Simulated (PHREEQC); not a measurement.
A made-up water analysis in mg/kgw, 76 °C, pH 2.09, pe 9.1:

| constituent | mg/kgw |
|---|---|
| Na | 63.8 |
| K | 4.75 |
| Ca | 31.3 |
| Mg | 6.19 |
| Cl | 57.4 |
| S(6) as SO4 | 951 |
| Cu(2) | 7.78 |
| Ba | 2.75 |
| Mn(2) | 6.97 |

Valence states are taken as typed.

Equilibrium calculation in PHREEQC: ion-association model, wateq4f.dat.

The ionic strength comes out as 0.0184 mol/kgw. What activity coefficients do Mn+2, H+, CuCl+, Ca+2, Na+ get?

Mn+2 0.57, H+ 0.88, CuCl+ 0.86, Ca+2 0.57, Na+ 0.86.

Precipitation was switched off in this run. Saturation is exceeded, for instance for Barite; the values hold only as long as no solid forms. Constants without temperature data keep their 25 °C values here.
